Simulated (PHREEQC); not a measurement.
Make-up at 25 °C: 0.0097 mol/kgw NH3, 0.039 mol/kgw NaAlO2 and 0.00012 mol/kgw Na2CO3. Closed to the air; pH follows from the charge balance.

Computed with PHREEQC (ion-association model, wateq4f.dat).

**Question.** Give the saturation index SI = log(IAP/K) of Boehmite (AlOOH), Nahcolite (NaHCO3), Gibbsite (Al(OH)3), Al(OH)3(a) (Al(OH)3), before anything precipitates. Which could form?

**Answer.** Boehmite +1.98; Nahcolite -5.67; Gibbsite +2.46; Al(OH)3(a) -0.23. Supersaturated: Boehmite, Gibbsite. (pH 10.61.)
